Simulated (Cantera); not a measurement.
An adiabatic, constant-pressure homogeneous reactor starts with C2H4 : O2 : N2 = 1 : 7.89 : 29.7 (molar parts), equivalence ratio 0.38, at 1450 K and 5.23 atm.

Cantera simulation using GRI-Mech 3.0 (53 species, 325 reactions); the numbers are that mechanism's predictions, not measurements. GRI-Mech 3.0 was tuned for natural gas; its chemistry of ethylene as a main component is partial and can be far from experiment.

x: mole fraction; the columns are a selection and need not sum to one.

```json
[
 {"t (s)": "2.00e-6", "T (K)": "1450", "x C2H4": "0.0259", "x O2": "0.204", "x H": "1.99e-9", "x C2H": "<1e-12", "x OH": "…"},
 {"t (s)": "6.32e-6", "T (K)": "1450", "x C2H4": "0.0259", "x O2": "0.204", "x H": "2.23e-7", "x C2H": "<1e-12", "x OH": "…"},
 {"t (s)": "2.00e-5", "T (K)": "1994", "x C2H4": "<1e-12", "x O2": "0.135", "x H": "0.00224", "x C2H": "2.62e-12", "x OH": "…"},
 {"t (s)": "6.32e-5", "T (K)": "2293", "x C2H4": "<1e-12", "x O2": "0.125", "x H": "0.000243", "x C2H": "<1e-12", "x OH": "…"},
 {"t (s)": "0.000200", "T (K)": "2327", "x C2H4": "<1e-12", "x O2": "0.126", "x H": "6.09e-5", "x C2H": "<1e-12", "x OH": "0.00335"},
 {"t (s)": "0.000632", "T (K)": "2327", "x C2H4": "<1e-12", "x O2": "0.126", "x H": "5.92e-5", "x C2H": "<1e-12", "x OH": "0.00332"},
 {"t (s)": "0.00200", "T (K)": "2326", "x C2H4": "<1e-12", "x O2": "0.125", "x H": "5.88e-5", "x C2H": "<1e-12", "x OH": "0.00330"},
 {"t (s)": "0.00632", "T (K)": "2323", "x C2H4": "<1e-12", "x O2": "0.125", "x H": "5.75e-5", "x C2H": "<1e-12", "x OH": "0.00326"},
 {"t (s)": "0.0200", "T (K)": "2315", "x C2H4": "<1e-12", "x O2": "0.123", "x H": "5.44e-5", "x C2H": "<1e-12", "x OH": "0.00317"},
 {"t (s)": "0.0632", "T (K)": "2306", "x C2H4": "<1e-12", "x O2": "0.121", "x H": "5.06e-5", "x C2H": "<1e-12", "x OH": "0.00304"},
 {"t (s)": "0.200", "T (K)": "2303", "x C2H4": "<1e-12", "x O2": "0.120", "x H": "4.96e-5", "x C2H": "<1e-12", "x OH": "0.00301"}
]
```

### Question
Fill in the missing entries.

### Answer

- 2.00e-6, x OH: 2.11e-9
- 6.32e-6, x OH: 2.45e-7
- 2.00e-5, x OH: 0.00694
- 6.32e-5, x OH: 0.00505
